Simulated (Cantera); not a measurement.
Predominance diagram of Fe at 1675 K against the partial pressures of O2 and SO2 (log10, bar). Standard-state values (1 bar) from the NASA 1993 polynomials, evaluated with Cantera. Candidates: Fe(δ), FeO(l), FeS(l), Fe2O3(s), Fe3O4(s). Only these pure phases compete in this equilibrium. FeO, FeS: taken at fixed stoichiometry.

```
log p(SO2) \ log p(O2)
        columns: -14, -13.1, -12.1, -11.2, -10.2, -9.3, -8.4, -7.4, -6.5, -5.6, -4.6, -3.7, -2.8, -1.8, -0.9, 0.1, 1
      1  A A A A A A A A B C C C C C C D D
   -0.7  A A A A A A B E E C C C C C C D D
   -2.3  A A A A B B E E E C C C C C C D D
     -4  A A A B B E E E E C C C C C C D D
   -5.7  A B B F E E E E E C C C C C C D D
   -7.3  B B F F E E E E E C C C C C C D D
     -9  F F F F E E E E E C C C C C C D D
  -10.7  F F F F E E E E E C C C C C C D D
  -12.3  F F F F E E E E E C C C C C C D D
    -14  F F F F E E E E E C C C C C C D D
```

A: out of reach (another gas would pass 10 bar, or a non-metal would condense); B: FeS(l); C: Fe3O4(s); D: Fe2O3(s); E: FeO(l); F: Fe(δ).
